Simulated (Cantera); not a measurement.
Input (Python, Cantera):

```python
import numpy as np
import cantera as ct

gas = ct.Solution("gri30.yaml")
gas.TPX = 1623, 1000000, {'C2H4': 0.018, 'O2': 0.013, 'N2': 1}
reactor = ct.IdealGasConstPressureReactor(gas, energy="off", clone=False)
net = ct.ReactorNet([reactor])
net.rtol, net.atol = 1e-08, 1e-18
show = ['C2H4', 'O2', 'NO', 'H', 'CH3', 'C2H', 'H2O']
times = np.geomspace(0.0002, 7, 13)

steps = ct.SolutionArray(gas, extra=["t"])
rows = []
print(f"{'t/s':>10s}{'T/K':>9s}{'P/Pa':>11s}" + "".join(f"{s:>11s}" for s in show))
for t in times:
    while net.time < t:
        t_next = net.step()
        steps.append(gas.state, t=t_next)
    rows.append([np.interp(t, steps.t, y) for y in (steps.T, steps.P, *steps(*show).X.T)])
    print(f"{t:10.3e}{rows[-1][0]:9.1f}{rows[-1][1]:11.4g}" + "".join(f"{x:11.3e}" for x in rows[-1][2:]))
rate = np.gradient(steps.T, steps.t)
print("integrator steps:", len(steps.t))
if steps.T.max() > steps.T[0] + 200:
    print(f"time of steepest temperature rise: {steps.t[rate.argmax()]:.4e} s")
gas.TPX = 1623, 1000000, {'C2H4': 0.018, 'O2': 0.013, 'N2': 1}
gas.equilibrate("TP")
print(f"equilibrium (TP): T = {gas.T:.1f} K  " + "  ".join(f"{s} {gas[s].X[0]:.3e}" for s in show))
```

Result:

```
       t/s      T/K       P/Pa       C2H4         O2         NO          H        CH3        C2H        H2O
 2.000e-04   1623.0      1e+06  1.047e-03  1.305e-03  3.328e-07  2.114e-05  5.791e-05  5.374e-08  6.702e-03
 4.783e-04   1623.0      1e+06  4.402e-04  7.184e-04  2.630e-07  1.216e-05  3.502e-05  2.868e-08  7.160e-03
 1.144e-03   1623.0      1e+06  1.989e-04  3.566e-04  2.113e-07  7.018e-06  2.122e-05  1.577e-08  7.433e-03
 2.736e-03   1623.0      1e+06  1.279e-04  1.459e-04  1.724e-07  4.234e-06  1.321e-05  9.197e-09  7.562e-03
 6.542e-03   1623.0      1e+06  1.118e-04  3.898e-05  1.394e-07  2.995e-06  9.353e-06  6.352e-09  7.567e-03
 1.565e-02   1623.0      1e+06  1.103e-04  3.277e-06  1.020e-07  2.656e-06  7.916e-06  5.508e-09  7.438e-03
 3.742e-02   1623.0      1e+06  1.134e-04  1.109e-08  5.395e-08  2.687e-06  7.143e-06  5.387e-09  7.142e-03
 8.948e-02   1623.0      1e+06  1.187e-04  3.160e-13  1.602e-08  2.794e-06  6.082e-06  5.296e-09  6.684e-03
 2.140e-01   1623.0      1e+06  1.243e-04  2.527e-13  7.041e-09  2.925e-06  4.900e-06  5.113e-09  6.159e-03
 5.118e-01   1623.0      1e+06  1.276e-04  1.796e-13  5.725e-09  3.062e-06  4.023e-06  4.696e-09  5.430e-03
 1.224e+00   1623.0      1e+06  1.278e-04  9.456e-14  4.044e-09  3.220e-06  3.400e-06  3.978e-09  4.185e-03
 2.927e+00   1623.0      1e+06  1.233e-04  3.053e-14  2.203e-09  3.410e-06  2.783e-06  3.152e-09  2.529e-03
 7.000e+00   1623.0      1e+06  1.147e-04  4.295e-15  7.775e-10  3.577e-06  2.296e-06  2.492e-09  9.886e-04
integrator steps: 2127
equilibrium (TP): T = 1623.0 K  C2H4 7.015e-06  O2 9.562e-22  NO 1.578e-13  H 3.741e-06  CH3 5.264e-07  C2H 1.319e-10  H2O 3.239e-07
```

Model: GRI-Mech 3.0 (53 species, 325 reactions), integrated in Cantera. GRI-Mech 3.0 was tuned for natural gas; its chemistry of ethylene as a main component is partial and can be far from experiment. GRI-Mech 3.0 stops at C3 and has no aromatics, soot or wall deposition, so with more carbon than oxygen in the feed, carbon stays in small species such as C2H2 where larger ones or solid carbon would form.
